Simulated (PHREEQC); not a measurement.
PHREEQC input (ion-association model, phreeqc.dat):

```
SOLUTION 1
  temp 20
  units mol/kgw
  pH 7 charge
  S(6) 0.078
  Fe(2) 0.078
  Cl 0.13
  Na 0.13
END
```

Output (species under 1e-08 mol/kgw left out):

```
Initial solution 1.

-----------------------------Solution composition------------------------------

	Elements           Molality       Moles

	Cl                1.300e-01   1.300e-01
	Fe(2)             7.800e-02   7.800e-02
	Na                1.300e-01   1.300e-01
	S(6)              7.800e-02   7.800e-02

----------------------------Description of solution----------------------------

                                       pH  =   5.907      Charge balance
                                       pe  =   4.000
    Specific Conductance (µS/cm,  20°C)  = 17213
                        Density (g/cm³)  =   1.01498
                               Volume (L)  =   1.00440
                        Activity of water  =   0.994
                 Ionic strength (mol/kgw)  =   3.240e-01
                       Mass of water (kg)  =   1.000e+00
                 Total alkalinity (eq/kg)  =  -1.652e-14
                       Temperature (°C)  =  20.00
                  Electrical balance (eq)  =  -1.609e-10
 Percent error, 100*(Cat-|An|)/(Cat+|An|)  =  -0.00
                               Iterations  =   6
                                  Total H  = 1.110124e+02
                                  Total O  = 5.581822e+01

----------------------------Distribution of species----------------------------

                                               Log       Log       Log    mole V
   Species          Molality    Activity  Molality  Activity     Gamma  cm³/mol

   H+              1.587e-06   1.239e-06    -5.800    -5.907    -0.107      0.00
   H2O             5.551e+01   9.935e-01     1.744    -0.003     0.000     18.05
Cl            1.300e-01
   Cl-             1.276e-01   8.705e-02    -0.894    -1.060    -0.166     18.38
   FeCl+           2.378e-03   1.745e-03    -2.624    -2.758    -0.134     (0)
Fe(2)         7.800e-02
   Fe+2            5.076e-02   1.453e-02    -1.295    -1.838    -0.543    -21.42
   FeSO4           2.486e-02   2.679e-02    -1.604    -1.572     0.032     24.60
   FeCl+           2.378e-03   1.745e-03    -2.624    -2.758    -0.134     (0)
   FeOH+           3.550e-06   2.519e-06    -5.450    -5.599    -0.149     (0)
   FeHSO4+         2.931e-07   2.151e-07    -6.533    -6.667    -0.134     (0)
Na            1.300e-01
   Na+             1.231e-01   8.981e-02    -0.910    -1.047    -0.137     -1.05
   NaSO4-          6.902e-03   4.961e-03    -2.161    -2.304    -0.143     18.78
S(6)          7.800e-02
   SO4-2           4.623e-02   1.138e-02    -1.335    -1.944    -0.609     15.74
   FeSO4           2.486e-02   2.679e-02    -1.604    -1.572     0.032     24.60
   NaSO4-          6.902e-03   4.961e-03    -2.161    -2.304    -0.143     18.78
   HSO4-           1.678e-06   1.232e-06    -5.775    -5.909    -0.134     40.37
   FeHSO4+         2.931e-07   2.151e-07    -6.533    -6.667    -0.134     (0)

------------------------------Saturation indices-------------------------------

  Phase               SI** log IAP   log K(293 K,   1 atm)

  H2(g)           -19.85    -22.94   -3.09  H2
  H2O(g)           -1.64     -0.00    1.63  H2O
  Halite           -3.67     -2.11    1.57  NaCl
  Melanterite      -1.53     -3.80   -2.27  FeSO4:7H2O
  O2(g)           -45.29    -48.14   -2.85  O2

**For a gas, SI = log10(fugacity). Fugacity = pressure * phi / 1 atm.
  For ideal gases, phi = 1.
```

No solid was allowed to form. Rows of some solids may be left out of the saturation table. The pe isn't typed and stays at its default of 4, so the indices of metals, sulfur and redox gases mean little.
